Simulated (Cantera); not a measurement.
Input (Python, Cantera) and output of one run.

```python
import numpy as np
import cantera as ct

gas_names = """
    H HO2 H2 H2O H2O2 O OH O2 O3 Si SiH SiH2 SiH3 SiH4 SiO SiO2 Si2 Si3
""".split()
cond_names = """
    H2O(s) H2O(L) Si(cr) Si(L) SiO2(Lqz) SiO2(hqz) SiO2(L)
""".split()


# ... load() reads the species with a 1 bar reference pressure and builds the phases ...
atoms = {
    'Si2H6': {'Si': 2, 'H': 6},
    'H2O': {'H': 2, 'O': 1},
}
top_T = {}  # K; cautious upper limits of use, not melting points


# ... equilibrate(T, P, feed) seeds the gas with the atoms and calls Mixture.equilibrate('TP', solver="vcs", rtol=1e-11, max_steps=5000) ...
results = []
P = 34  # Pa
for T in [1200, 1250, 1300, 1350, 1400, 1450, 1500, 1550, 1600, 1650, 1700, 1750]:
    for m in [2.2, 2.7, 3.3, 4, 4.9, 6, 7.3, 8.9, 11, 13]:
        feed = {'Si2H6': 1, 'H2O': m}  # mol
        mix = equilibrate(T, P, feed)
        results.append((T, P, feed, dict(zip(mix.species_names, mix.species_moles))))

for T, P, feed, n in results:
    print(f"{T:7g} {feed['H2O']:10.4g}  " + (" + ".join(c for c in cond_names if n.get(c, 0) > 1e-12) or "gas only"))
```

Result:

```
   1200        2.2  Si(cr) + SiO2(hqz)
   1200        2.7  Si(cr) + SiO2(hqz)
   1200        3.3  Si(cr) + SiO2(hqz)
   1200          4  SiO2(hqz)
   1200        4.9  SiO2(hqz)
   1200          6  SiO2(hqz)
   1200        7.3  SiO2(hqz)
   1200        8.9  SiO2(hqz)
   1200         11  SiO2(hqz)
   1200         13  SiO2(hqz)
   1250        2.2  Si(cr) + SiO2(hqz)
   1250        2.7  Si(cr) + SiO2(hqz)
   1250        3.3  Si(cr) + SiO2(hqz)
   1250          4  SiO2(hqz)
   1250        4.9  SiO2(hqz)
   1250          6  SiO2(hqz)
   1250        7.3  SiO2(hqz)
   1250        8.9  SiO2(hqz)
   1250         11  SiO2(hqz)
   1250         13  SiO2(hqz)
   1300        2.2  Si(cr) + SiO2(hqz)
   1300        2.7  Si(cr) + SiO2(hqz)
   1300        3.3  Si(cr) + SiO2(hqz)
   1300          4  SiO2(hqz)
   1300        4.9  SiO2(hqz)
   1300          6  SiO2(hqz)
   1300        7.3  SiO2(hqz)
   1300        8.9  SiO2(hqz)
   1300         11  SiO2(hqz)
   1300         13  SiO2(hqz)
   1350        2.2  Si(cr) + SiO2(hqz)
   1350        2.7  Si(cr) + SiO2(hqz)
   1350        3.3  Si(cr) + SiO2(hqz)
   1350          4  SiO2(hqz)
   1350        4.9  SiO2(hqz)
   1350          6  SiO2(hqz)
   1350        7.3  SiO2(hqz)
   1350        8.9  SiO2(hqz)
   1350         11  SiO2(hqz)
   1350         13  SiO2(hqz)
   1400        2.2  Si(cr) + SiO2(hqz)
   1400        2.7  SiO2(hqz)
   1400        3.3  SiO2(hqz)
   1400          4  SiO2(hqz)
   1400        4.9  SiO2(hqz)
   1400          6  SiO2(hqz)
   1400        7.3  SiO2(hqz)
   1400        8.9  SiO2(hqz)
   1400         11  SiO2(hqz)
   1400         13  SiO2(hqz)
   1450        2.2  SiO2(hqz)
   1450        2.7  SiO2(hqz)
   1450        3.3  SiO2(hqz)
   1450          4  SiO2(hqz)
   1450        4.9  SiO2(hqz)
   1450          6  SiO2(hqz)
   1450        7.3  SiO2(hqz)
   1450        8.9  SiO2(hqz)
   1450         11  SiO2(hqz)
   1450         13  SiO2(hqz)
   1500        2.2  SiO2(hqz)
   1500        2.7  SiO2(hqz)
   1500        3.3  SiO2(hqz)
   1500          4  SiO2(hqz)
   1500        4.9  SiO2(hqz)
   1500          6  SiO2(hqz)
   1500        7.3  SiO2(hqz)
   1500        8.9  SiO2(hqz)
   1500         11  SiO2(hqz)
   1500         13  SiO2(hqz)
   1550        2.2  SiO2(hqz)
   1550        2.7  SiO2(hqz)
   1550        3.3  SiO2(hqz)
   1550          4  SiO2(hqz)
   1550        4.9  SiO2(hqz)
   1550          6  SiO2(hqz)
   1550        7.3  SiO2(hqz)
   1550        8.9  SiO2(hqz)
   1550         11  SiO2(hqz)
   1550         13  SiO2(hqz)
   1600        2.2  SiO2(hqz)
   1600        2.7  SiO2(hqz)
   1600        3.3  SiO2(hqz)
   1600          4  SiO2(hqz)
   1600        4.9  SiO2(hqz)
   1600          6  SiO2(hqz)
   1600        7.3  SiO2(hqz)
   1600        8.9  SiO2(hqz)
   1600         11  SiO2(hqz)
   1600         13  SiO2(hqz)
   1650        2.2  SiO2(hqz)
   1650        2.7  SiO2(hqz)
   1650        3.3  SiO2(hqz)
   1650          4  SiO2(hqz)
   1650        4.9  SiO2(hqz)
   1650          6  SiO2(hqz)
   1650        7.3  SiO2(hqz)
   1650        8.9  SiO2(hqz)
   1650         11  SiO2(hqz)
   1650         13  SiO2(hqz)
   1700        2.2  SiO2(L)
   1700        2.7  SiO2(L)
   1700        3.3  SiO2(L)
   1700          4  SiO2(L)
   1700        4.9  SiO2(L)
   1700          6  SiO2(L)
   1700        7.3  SiO2(L)
   1700        8.9  SiO2(L)
   1700         11  SiO2(L)
   1700         13  SiO2(L)
   1750        2.2  SiO2(L)
   1750        2.7  SiO2(L)
   1750        3.3  SiO2(L)
   1750          4  SiO2(L)
   1750        4.9  SiO2(L)
   1750          6  SiO2(L)
   1750        7.3  SiO2(L)
   1750        8.9  SiO2(L)
   1750         11  SiO2(L)
   1750         13  SiO2(L)
```

Equilibrium computed with Cantera from the NASA thermochemical tables; the gas is ideal and each condensed phase is pure. The feed counts by its element totals alone. Mutual solubility and eutectic melting of coexisting phases are not modelled. The tables hold silica as quartz up to 1696 K and as liquid above; real silica turns to tridymite and cristobalite and melts near 1996 K.
